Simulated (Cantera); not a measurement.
Standard-state values (1 bar) from the NASA 1993 polynomials, evaluated with Cantera. Values are per mole of reaction as written; species without (g) are pure solids or liquids, kept so even where they would boil at 1 bar.

SiC ⇌ C + Si(g), with ΔH° = 523.2 kJ and ΔS° = 157.1 J/K at 300 K.

**Question.** How far is the shortcut ΔG° ≈ ΔH°(300 K) − T·ΔS°(300 K) from the full temperature-dependent value at 800, 875, 950, 1025, 1100, 1175 K?

**Answer.** 
```tsv
T (K)	shortcut (kJ)	full (kJ)	difference (kJ)	difference in log10 K
800	397.5	397.7	-0.2	0.01
875	385.7	386.1	-0.4	0.02
950	374.0	374.5	-0.6	0.03
1025	362.2	363.0	-0.8	0.04
1100	350.4	351.4	-1.1	0.05
1175	338.6	340.0	-1.3	0.06
```
The shortcut ignores the heat-capacity change of the reaction.
